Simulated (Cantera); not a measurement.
A closed system holds: 1 mol CS₂, 0.17 mol H₂, 7.1 mol N₂, equilibrated at 2898 K and 0.100 bar.

Cantera equilibrium calculation (NASA polynomials, part measured and part estimated; ideal gas, pure solids and liquids). Candidate condensed phases: C, C₆H₆, C₇H₈, C₈H₁₈, S; 100 gas species. Rates play no part.

Base state: N₂ 0.771, CS 0.105, S 0.0732, H 0.0246, S₂ 0.0155, H₂ 0.00464, CS₂ 0.00279, SH 0.00238 (mole fractions); condensed: gas only.

Q: What changes in the equilibrium state with this change: 0.16 mol CO₂ added?

A: 
```json
[
 {"species": "N₂", "before": "0.771", "after": "0.748"},
 {"species": "CS", "before": "0.105", "after": "0.0854"},
 {"species": "S", "before": "0.0732", "after": "0.0803"},
 {"species": "CO", "before": "0", "after": "0.0337"},
 {"species": "S₂", "before": "0.0155", "after": "0.0187"},
 {"species": "H", "before": "0.0246", "after": "0.0240"},
 {"species": "HNC", "before": "9.27e-5", "after": "6.60e-5"},
 {"species": "HCN", "before": "0.000534", "after": "0.000380"},
 {"species": "CN", "before": "0.000264", "after": "0.000193"}
]
```
Further candidate phases: H₂O, H₂SO₄.
